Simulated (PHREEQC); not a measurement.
PHREEQC input (ion-association model, wateq4f.dat):

```
SOLUTION_MASTER_SPECIES
  Tma  Tma+  0  Tma  74.145  # tetramethylammonium, taken as a free cation
SOLUTION_SPECIES
  Tma+ = Tma+
    -log_k 0
    -gamma 4.0 0
SOLUTION 1
  temp 25
  units mol/kgw
  pH 7 charge
  S(6) 0.07
  Cu(2) 0.07
  F 0.00037
  Tma 0.00037
  C(4) 0.0012
  K 0.0012
END
```

Output (species under 1e-12 mol/kgw left out):

```
Initial solution 1.

-----------------------------Solution composition------------------------------

	Elements           Molality       Moles

	C(4)              1.200e-03   1.200e-03
	Cu(2)             7.000e-02   7.000e-02
	F                 3.700e-04   3.700e-04
	K                 1.200e-03   1.200e-03
	S(6)              7.000e-02   7.000e-02
	Tma               3.700e-04   3.700e-04

----------------------------Description of solution----------------------------

                                       pH  =   5.102      Charge balance
                                       pe  =   4.000
                        Activity of water  =   0.998
                 Ionic strength (mol/kgw)  =   1.520e-01
                       Mass of water (kg)  =   1.000e+00
                 Total alkalinity (eq/kg)  =   1.200e-03
                       Total CO2 (mol/kg)  =   1.200e-03
                       Temperature (°C)  =  25.00
                  Electrical balance (eq)  =  -4.395e-15
 Percent error, 100*(Cat-|An|)/(Cat+|An|)  =  -0.00
                               Iterations  =  14
                                  Total H  = 1.110136e+02
                                  Total O  = 5.578982e+01

----------------------------Distribution of species----------------------------

                                               Log       Log       Log    mole V
   Species          Molality    Activity  Molality  Activity     Gamma  cm³/mol

   H+              9.778e-06   7.905e-06    -5.010    -5.102    -0.092      0.00
   OH-             1.734e-09   1.264e-09    -8.761    -8.898    -0.137     (0)
   H2O             5.551e+01   9.981e-01     1.744    -0.001     0.000     18.07
C(4)          1.200e-03
   CO2             7.482e-04   7.749e-04    -3.126    -3.111     0.015     (0)
   CuHCO3+         3.772e-04   2.862e-04    -3.423    -3.543    -0.120     (0)
   HCO3-           5.705e-05   4.352e-05    -4.244    -4.361    -0.118     (0)
   CuCO3           1.757e-05   1.820e-05    -4.755    -4.740     0.015     (0)
   CO3-2           7.624e-10   2.582e-10    -9.118    -9.588    -0.470     (0)
   Cu(CO3)2-2      1.783e-11   5.915e-12   -10.749   -11.228    -0.479     (0)
Cu(2)         7.000e-02
   Cu+2            3.697e-02   1.312e-02    -1.432    -1.882    -0.450     (0)
   CuSO4           3.181e-02   3.295e-02    -1.497    -1.482     0.015     (0)
   CuHCO3+         3.772e-04   2.862e-04    -3.423    -3.543    -0.120     (0)
   Cu2(OH)2+2      3.623e-04   1.202e-04    -3.441    -3.920    -0.479     (0)
   CuF+            6.857e-05   5.204e-05    -4.164    -4.284    -0.120     (0)
   CuOH+           2.243e-05   1.657e-05    -4.649    -4.781    -0.131     (0)
   CuCO3           1.757e-05   1.820e-05    -4.755    -4.740     0.015     (0)
   Cu(OH)2         4.222e-06   4.372e-06    -5.375    -5.359     0.015     (0)
   Cu(CO3)2-2      1.783e-11   5.915e-12   -10.749   -11.228    -0.479     (0)
F             3.700e-04
   F-              2.989e-04   2.179e-04    -3.524    -3.662    -0.137     (0)
   CuF+            6.857e-05   5.204e-05    -4.164    -4.284    -0.120     (0)
   HF              2.494e-06   2.583e-06    -5.603    -5.588     0.015     (0)
   HF2-            2.963e-09   2.160e-09    -8.528    -8.666    -0.137     (0)
   H2F2            1.679e-11   1.739e-11   -10.775   -10.760     0.015     (0)
K             1.200e-03
   K+              1.108e-03   8.119e-04    -2.955    -3.090    -0.135     (0)
   KSO4-           9.195e-05   7.014e-05    -4.036    -4.154    -0.118     (0)
S(6)          7.000e-02
   SO4-2           3.808e-02   1.229e-02    -1.419    -1.910    -0.491     (0)
   CuSO4           3.181e-02   3.295e-02    -1.497    -1.482     0.015     (0)
   KSO4-           9.195e-05   7.014e-05    -4.036    -4.154    -0.118     (0)
   HSO4-           1.263e-05   9.449e-06    -4.898    -5.025    -0.126     (0)
Tma           3.700e-04
   Tma+            3.700e-04   2.733e-04    -3.432    -3.563    -0.131     (0)

------------------------------Saturation indices-------------------------------

  Phase               SI** log IAP   log K(298 K,   1 atm)

  Antlerite         4.56     12.85    8.29  Cu3(OH)4SO4
  Azurite           2.29      6.04    3.75  Cu3(OH)2(CO3)2
  Brochantite       5.83     21.17   15.34  Cu4(OH)6SO4
  Chalcanthite     -1.16     -3.80   -2.64  CuSO4:5H2O
  CO2(g)           -1.64     -3.11   -1.47  CO2
  Cu(OH)2          -0.32      8.32    8.64  Cu(OH)2
  CuCO3            -1.84    -11.47   -9.63  CuCO3
  CuF2             -8.59     -9.21   -0.62  CuF2
  CuF2:2H2O        -4.66     -9.21   -4.55  CuF2:2H2O
  CuOCuSO4         -7.00      4.53   11.53  CuO:CuSO4
  CuSO4            -6.80     -3.79    3.01  CuSO4
  H2(g)           -18.20    -21.35   -3.15  H2
  H2O(g)           -1.51     -0.00    1.51  H2O
  Langite           4.38     21.17   16.79  Cu4(OH)6SO4:H2O
  Malachite         2.03      7.18    5.15  Cu2(OH)2CO3
  O2(g)           -46.78    -49.67   -2.89  O2
  Tenorite          0.70      8.32    7.62  CuO

**For a gas, SI = log10(fugacity). Fugacity = pressure * phi / 1 atm.
  For ideal gases, phi = 1.
```

This is a speciation only: nothing precipitates in the calculation. Saturation is exceeded, for instance for Antlerite, Brochantite; the values hold only as long as no solid forms. (CH3)4N+ isn't in the database: it is added as a free cation with an ion size of 4 Å. Rows of some solids may be left out of the saturation table. The pe isn't typed and stays at its default of 4, so the indices of metals, sulfur and redox gases mean little.
